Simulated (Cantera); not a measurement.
A closed system holds: 1 mol CHF₃, 0.012 mol F₂, at 2877 °C and 1.00 bar.

Equilibrium computed with Cantera from the NASA thermochemical tables; the gas is ideal and each condensed phase is pure. Candidate condensed phases: C, C₆H₆, C₇H₈, C₈H₁₈; 95 gas species. Gases not in the tables: C₂F₆ and larger saturated fluorocarbons. The numbers say what is thermodynamically allowed, not how fast it happens.

Base state: HF 0.416, F 0.285, CF₂ 0.243, CF 0.0443, CF₃ 0.00518, CF₄ 0.00320, C₃ 0.00143, H 0.000702 (mole fractions); condensed: C(graphite).

Task: What changes in the equilibrium state with this change: temperature from 2877 °C to 2477 °C?

Result: 
```tsv
species	before	after
HF	0.416	0.512
CF₂	0.243	0.275
F	0.285	0.109
CF₄	0.00320	0.0797
CF	0.0443	0.00714
CF₃	0.00518	0.0170
C₅	4.02e-5	1.35e-7
C₂	0.000149	1.63e-6
C₃	0.00143	1.69e-5
C	0.000197	3.78e-6
C₂H	1.39e-5	2.70e-7
C(graphite), mol	0.277	0.260
```
The tables' values for C₂F₄ are old estimates; treat these amounts as uncertain.

Task: What changes in the equilibrium state with this change: temperature from 2877 °C to 1952 °C?

Result: 
```json
[
 {"species": "HF", "before": "0.416", "after": "0.649"},
 {"species": "CF₄", "before": "0.00320", "after": "0.307"},
 {"species": "CF₂", "before": "0.243", "after": "0.0328"},
 {"species": "F", "before": "0.285", "after": "0.00579"},
 {"species": "CF", "before": "0.0443", "after": "7.25e-5"},
 {"species": "C₃", "before": "0.00143", "after": "3.98e-9"},
 {"species": "C₂", "before": "0.000149", "after": "<1e-9"},
 {"species": "C", "before": "0.000197", "after": "2.37e-9"},
 {"species": "C₅", "before": "4.02e-5", "after": "<1e-9"},
 {"species": "C(graphite), mol", "before": "0.277", "after": "0.469"}
]
```
